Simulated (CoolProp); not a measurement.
The fluid at 279.64 K and 0.00851 MPa expands adiabatically to 0.00323 MPa with isentropic efficiency 0.9. The same conditions are run with several fluids, on thermodynamics alone (safety and materials aside).

Values from CoolProp's reference Helmholtz-energy equation of state of each fluid (acetone: Lemmon 2006; methane: Setzmann 1991; CHF3 (R23): Penoncello 2003; R410A: Lemmon 2003; R141b: Lemmon 2006). Blends and air are pseudo-pure fits.

Question: Rank acetone, methane, CHF3 (R23), R410A, R141b by work (kJ/kg), highest first.

Answer: methane (113), acetone (32.8), CHF3 (R23) (26.6), R410A (25.9), R141b (16.5)

```csv
fluid,final temperature (K),final phase,final density (kg/m³)
acetone,254.8,"two-phase, vapour fraction 0.994",0.0897
methane,227.0,gas,0.0275
CHF3 (R23),240.0,gas,0.113
R410A,245.0,gas,0.115
R141b,256.2,gas,0.178
```
